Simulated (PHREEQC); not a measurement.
Consider water at 25 °C with 0.0011 mol/kgw HBr and 0.077 mol/kgw FeCl3. Closed to the air; pH follows from the charge balance.

Model: ion-association model, wateq4f.dat, run in PHREEQC.

Q: Give the saturation index SI = log(IAP/K) of Goethite (FeOOH), Hematite (Fe2O3), Fe(OH)3(a) (Fe(OH)3), before anything precipitates. Which could form?

A: Goethite +3.99; Hematite +9.99; Fe(OH)3(a) -1.91. Supersaturated: Goethite, Hematite. (pH 1.88.)

A positive SI says that a solid can form, not how fast.
